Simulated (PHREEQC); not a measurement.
PHREEQC input (ion-association model, phreeqc.dat):

```
SOLUTION 1
  temp 25
  units mol/kgw
  pH 7 charge
  N(5) 0.54
  Cu(2) 0.27
  Cl 0.00051
  Na 0.00051
END
```

Output (species under 1e-08 mol/kgw left out):

```
Initial solution 1.

-----------------------------Solution composition------------------------------

	Elements           Molality       Moles

	Cl                5.100e-04   5.100e-04
	Cu(2)             2.700e-01   2.700e-01
	N(5)              5.400e-01   5.400e-01
	Na                5.100e-04   5.100e-04

----------------------------Description of solution----------------------------

                                       pH  =   4.049      Charge balance
                                       pe  =   4.000
    Specific Conductance (µS/cm,  25°C)  = 38278
                        Density (g/cm³)  =   1.03763
                               Volume (L)  =   1.01257
                        Activity of water  =   0.986
                 Ionic strength (mol/kgw)  =   8.103e-01
                       Mass of water (kg)  =   1.000e+00
                 Total alkalinity (eq/kg)  =   6.045e-14
                       Temperature (°C)  =  25.00
                  Electrical balance (eq)  =   2.284e-12
 Percent error, 100*(Cat-|An|)/(Cat+|An|)  =   0.00
                               Iterations  =   8
                                  Total H  = 1.110127e+02
                                  Total O  = 5.712634e+01

----------------------------Distribution of species----------------------------

                                               Log       Log       Log    mole V
   Species          Molality    Activity  Molality  Activity     Gamma  cm³/mol

   H+              1.194e-04   8.943e-05    -3.923    -4.049    -0.125      0.00
   H2O             5.551e+01   9.862e-01     1.744    -0.006     0.000     18.07
Cl            5.100e-04
   Cl-             4.400e-04   2.728e-04    -3.357    -3.564    -0.208     18.86
   CuCl+           7.001e-05   4.314e-05    -4.155    -4.365    -0.210      2.09
Cu(2)         2.700e-01
   Cu+2            2.698e-01   5.876e-02    -0.569    -1.231    -0.662    -25.22
   CuCl+           7.001e-05   4.314e-05    -4.155    -4.365    -0.210      2.09
   Cu2(OH)2+2      5.430e-05   1.838e-05    -4.265    -4.736    -0.471     (0)
   CuOH+           1.052e-05   6.480e-06    -4.978    -5.188    -0.210     (0)
   Cu(OH)2         1.239e-07   1.493e-07    -6.907    -6.826     0.081     (0)
N(5)          5.400e-01
   NO3-            5.400e-01   3.084e-01    -0.268    -0.511    -0.243     30.38
Na            5.100e-04
   Na+             5.100e-04   3.681e-04    -3.292    -3.434    -0.142     -0.42

------------------------------Saturation indices-------------------------------

  Phase               SI** log IAP   log K(298 K,   1 atm)

  H2(g)           -16.15    -19.25   -3.10  H2
  H2O(g)           -1.51     -0.01    1.50  H2O
  Halite           -8.57     -7.00    1.57  NaCl
  O2(g)           -51.01    -53.90   -2.89  O2

**For a gas, SI = log10(fugacity). Fugacity = pressure * phi / 1 atm.
  For ideal gases, phi = 1.
```

This is a speciation only: nothing precipitates in the calculation. The ionic strength is past about 0.7 mol/kgw, beyond the range of this activity model, so the values are rough. Rows of some solids may be left out of the saturation table. The pe isn't typed and stays at its default of 4, so the indices of metals, sulfur and redox gases mean little.
